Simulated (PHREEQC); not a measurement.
Part of a PHREEQC output (ion-association model, phreeqc.dat) (species under 1e-09 mol/kgw left out):

```
Initial solution 1.

-----------------------------Solution composition------------------------------

	Elements           Molality       Moles

	Br                5.780e-05   5.780e-05
	Ca                3.830e-03   3.830e-03
	Cl                4.510e-03   4.510e-03
	K                 5.690e-06   5.690e-06
	Mg                7.330e-04   7.330e-04
	Mn(2)             1.550e-05   1.550e-05
	Na                1.830e-03   1.830e-03
	S(6)              5.680e-03   5.680e-03

----------------------------Description of solution----------------------------

                                       pH  =   2.640
                                       pe  =  10.900
    Specific Conductance (µS/cm,  20°C)  = 1910
                        Density (g/cm³)  =   0.99903
                               Volume (L)  =   1.00190
                        Activity of water  =   1.000
                 Ionic strength (mol/kgw)  =   2.042e-02
                       Mass of water (kg)  =   1.000e+00
                 Total alkalinity (eq/kg)  =  -3.146e-03
                       Temperature (°C)  =  20.00
                  Electrical balance (eq)  =  -1.789e-03
 Percent error, 100*(Cat-|An|)/(Cat+|An|)  =  -7.10
                               Iterations  =   4
                                  Total H  = 1.110156e+02
                                  Total O  = 5.552894e+01

----------------------------Distribution of species----------------------------

                                               Log       Log       Log    mole V
   Species          Molality    Activity  Molality  Activity     Gamma  cm³/mol

   H+              2.575e-03   2.291e-03    -2.589    -2.640    -0.051      0.00
   H2O             5.551e+01   9.997e-01     1.744    -0.000     0.000     18.05
Br            5.780e-05
   Br-             5.780e-05   4.995e-05    -4.238    -4.301    -0.063     24.40
Ca            3.830e-03
   Ca+2            3.071e-03   1.805e-03    -2.513    -2.744    -0.231    -17.89
   CaSO4           7.466e-04   7.502e-04    -3.127    -3.125     0.002      7.30
   CaHSO4+         1.211e-05   1.055e-05    -4.917    -4.977    -0.060     (0)
Cl            4.510e-03
   Cl-             4.510e-03   3.915e-03    -2.346    -2.407    -0.061     18.01
   MnCl+           1.354e-07   1.183e-07    -6.868    -6.927    -0.059     -4.36
K             5.690e-06
   K+              5.603e-06   4.860e-06    -5.252    -5.313    -0.062      8.93
   KSO4-           8.666e-08   7.588e-08    -7.062    -7.120    -0.058     34.06
Mg            7.330e-04
   Mg+2            5.658e-04   3.364e-04    -3.247    -3.473    -0.226    -21.33
   MgSO4           1.672e-04   1.680e-04    -3.777    -3.775     0.002      5.63
Mn(2)         1.550e-05
   Mn+2            1.247e-05   7.417e-06    -4.904    -5.130    -0.226    -19.49
   MnSO4           2.893e-06   2.907e-06    -5.539    -5.537     0.002     24.92
   MnCl+           1.354e-07   1.183e-07    -6.868    -6.927    -0.059     -4.36
Na            1.830e-03
   Na+             1.809e-03   1.579e-03    -2.743    -2.802    -0.059     -1.60
   NaSO4-          2.125e-05   1.861e-05    -4.673    -4.730    -0.058     14.82
S(6)          5.680e-03
   SO4-2           4.172e-03   2.428e-03    -2.380    -2.615    -0.235     14.20
   CaSO4           7.466e-04   7.502e-04    -3.127    -3.125     0.002      7.30
   HSO4-           5.582e-04   4.860e-04    -3.253    -3.313    -0.060     40.01
   MgSO4           1.672e-04   1.680e-04    -3.777    -3.775     0.002      5.63
   NaSO4-          2.125e-05   1.861e-05    -4.673    -4.730    -0.058     14.82
   CaHSO4+         1.211e-05   1.055e-05    -4.917    -4.977    -0.060     (0)
   MnSO4           2.893e-06   2.907e-06    -5.539    -5.537     0.002     24.92
   KSO4-           8.666e-08   7.588e-08    -7.062    -7.120    -0.058     34.06

------------------------------Saturation indices-------------------------------

  Phase               SI** log IAP   log K(293 K,   1 atm)

  Gypsum           -0.78     -5.36   -4.58  CaSO4:2H2O
  H2(g)           -27.12    -30.21   -3.09  H2
  H2O(g)           -1.63     -0.00    1.63  H2O
  Halite           -6.77     -5.21    1.57  NaCl
  Hausmannite     -34.76     27.53   62.29  Mn3O4
  Manganite       -11.65     13.69   25.34  MnOOH
  O2(g)           -30.75    -33.61   -2.85  O2
  Pyrochroite     -15.05      0.15   15.20  Mn(OH)2
  Pyrolusite      -14.96     27.23   42.19  MnO2:H2O
  Sylvite          -8.60     -7.72    0.87  KCl

**For a gas, SI = log10(fugacity). Fugacity = pressure * phi / 1 atm.
  For ideal gases, phi = 1.
```

### Question
What share of the Mg does its main species hold, and what mean charge does dissolved Mg carry?

### Answer
Mg+2 holds 77 % of the Mg; over all its species the charge per Mg is 1.54.

No solid was allowed to form. Rows of some solids may be left out of the saturation table.
